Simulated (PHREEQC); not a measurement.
PHREEQC input (ion-association model, wateq4f.dat):

```
SOLUTION 1
  temp 20
  units mol/kgw
  pH 7 charge
  F 0.66102
  N(-3) 0.00051
  Si 0.11
END
```

Output:

```
Initial solution 1.

-----------------------------Solution composition------------------------------

	Elements           Molality       Moles

	F                 6.610e-01   6.610e-01
	N(-3)             5.100e-04   5.100e-04
	Si                1.100e-01   1.100e-01

----------------------------Description of solution----------------------------

                                       pH  =   0.772      Charge balance
                                       pe  =   4.000
                        Activity of water  =   0.994
                 Ionic strength (mol/kgw)  =   3.254e-01
                       Mass of water (kg)  =   1.000e+00
                 Total alkalinity (eq/kg)  =  -6.605e-01
                       Temperature (°C)  =  20.00
                  Electrical balance (eq)  =  -8.525e-13
 Percent error, 100*(Cat-|An|)/(Cat+|An|)  =  -0.00
                               Iterations  =  17
                                  Total H  = 1.112474e+02
                                  Total O  = 5.551243e+01

----------------------------Distribution of species----------------------------

                                               Log       Log       Log    mole V
   Species          Molality    Activity  Molality  Activity     Gamma  cm³/mol

   H+              2.165e-01   1.690e-01    -0.665    -0.772    -0.108      0.00
   OH-             5.969e-14   3.995e-14   -13.224   -13.398    -0.174     (0)
   H2O             5.551e+01   9.943e-01     1.744    -0.002     0.000     18.05
F             6.610e-01
   SiF6-2          1.084e-01   2.746e-02    -0.965    -1.561    -0.596     (0)
   HF              9.645e-03   1.040e-02    -2.016    -1.983     0.033     (0)
   H2F2            3.123e-04   3.366e-04    -3.505    -3.473     0.033     (0)
   F-              6.701e-05   4.485e-05    -4.174    -4.348    -0.174     (0)
   HF2-            2.563e-06   1.715e-06    -5.591    -5.766    -0.174     (0)
H(0)          3.945e-13
   H2              1.973e-13   2.126e-13   -12.705   -12.672     0.033     (0)
N(-3)         5.100e-04
   NH4+            5.100e-04   3.743e-04    -3.292    -3.427    -0.134     (0)
   NH3             8.813e-13   8.813e-13   -12.055   -12.055     0.000     (0)
O(0)          0.000e+00
   O2              0.000e+00   0.000e+00   -68.714   -68.681     0.033     (0)
Si            1.100e-01
   SiF6-2          1.084e-01   2.746e-02    -0.965    -1.561    -0.596     (0)
   H4SiO4          1.554e-03   1.675e-03    -2.809    -2.776     0.033     (0)
   H3SiO4-         1.786e-12   1.221e-12   -11.748   -11.913    -0.165     (0)
   H2SiO4-2        1.319e-24   3.515e-25   -23.880   -24.454    -0.574     (0)

------------------------------Saturation indices-------------------------------

  Phase               SI** log IAP   log K(293 K,   1 atm)

  Chalcedony        0.84     -2.77   -3.61  SiO2
  Cristobalite      0.88     -2.77   -3.66  SiO2
  H2(g)            -9.54    -12.67   -3.13  H2
  H2O(g)           -1.64     -0.00    1.64  H2O
  NH3(g)          -13.93    -12.05    1.87  NH3
  O2(g)           -65.83    -68.68   -2.85  O2
  Quartz            1.28     -2.77   -4.06  SiO2
  Silicagel         0.30     -2.77   -3.07  SiO2
  SiO2(a)          -0.02     -2.77   -2.75  SiO2

**For a gas, SI = log10(fugacity). Fugacity = pressure * phi / 1 atm.
  For ideal gases, phi = 1.
```

Precipitation was switched off in this run. The solution is supersaturated, for example in Quartz (slow to form), Chalcedony (slow to form), so a real one may precipitate; this is no full list. Complexes and solids missing from the database can't appear. SiF6-2 is the database's only silicon fluoride. Rows of some solids may be left out of the saturation table. The pe isn't typed and stays at its default of 4, so the indices of metals, sulfur and redox gases mean little.
